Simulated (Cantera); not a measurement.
Input (Python, Cantera) and output of one run.

```python
import numpy as np
import cantera as ct

gas_names = """
    Br Br2 N N2 Si SiBr SiBr2 SiBr3 SiBr4 SiN Si2 Si2N Si3
""".split()
cond_names = """
    Br2(cr) Br2(L) Si(cr) Si(L) Si3N4(a)
""".split()


def load(file, names, dense=False):
    # The tables refer to 1 bar. Condensed volumes are neglected.
    table = {s.name: s for s in ct.Species.list_from_file(file)}
    out = []
    for n in names:
        d = dict(table[n].input_data)
        d["thermo"] = dict(d["thermo"], **{"reference-pressure": 1e5})
        if dense:
            d["equation-of-state"] = {"model": "constant-volume", "density": "1e6 g/cm^3"}
        out.append(ct.Species.from_dict(d))
    return out


gas = ct.Solution(thermo="ideal-gas", species=load("nasa_gas.yaml", gas_names))
cond = {s.name: ct.Solution(thermo="fixed-stoichiometry", species=[s], name=s.name)
        for s in load("nasa_condensed.yaml", cond_names, dense=True)}
atoms = {
    'Si': {'Si': 1},
    'Br2': {'Br': 2},
    'N2': {'N': 2},
}
top_T = {'Si3N4(a)': 2400}  # K; cautious upper limits of use, not melting points


def equilibrate(T, P, feed):
    n = {}
    for name, mol in feed.items():
        for a, k in atoms[name].items():
            n[a] = n.get(a, 0.0) + k * mol
    gas.TPX = T, P, n
    mass = sum(n.values()) * gas.mean_molecular_weight
    gas.equilibrate("TP")
    valid = [c for c in cond.values() if c.min_temp <= T <= top_T.get(c.name, c.max_temp)]
    mix = ct.Mixture([(gas, mass / gas.mean_molecular_weight)] + [(c, 0.0) for c in valid])
    mix.T, mix.P = T, P
    mix.equilibrate("TP", solver="vcs", rtol=1e-11, max_steps=5000)
    return mix


results = []
feed = {'Si': 1, 'Br2': 2.8, 'N2': 4.3}  # mol
T = 1573.15  # K
P = 850  # Pa
mix = equilibrate(T, P, feed)
results.append((T, P, feed, dict(zip(mix.species_names, mix.species_moles))))
x = sorted(zip(gas.X, gas.species_names), reverse=True)
print(f"T = {T:g} K  P = {P:g} Pa  gas = {mix.phase_moles(0):.4g} mol")
print("   x: " + "  ".join(f"{s} {v:.3e}" for v, s in x if v > 1e-06))
print("   condensed (mol): " + ("  ".join(f"{mix.phase(i).name} {mix.phase_moles(i):.4g}"
      for i in range(1, mix.n_phases) if mix.phase_moles(i) > 1e-12) or "none"))
```

Result:

```
T = 1573.15 K  P = 850 Pa  gas = 7.72 mol
   x: N2 5.570e-01  Br 3.091e-01  SiBr4 6.694e-02  SiBr2 4.792e-02  SiBr3 1.468e-02  Br2 4.323e-03  SiBr 1.867e-06
   condensed (mol): none
```

These are equilibrium values from Cantera (NASA tables, ideal gas, pure condensed phases), not measurements of a reactor. The tables' values for SiBr3 are old estimates; treat these amounts as uncertain.
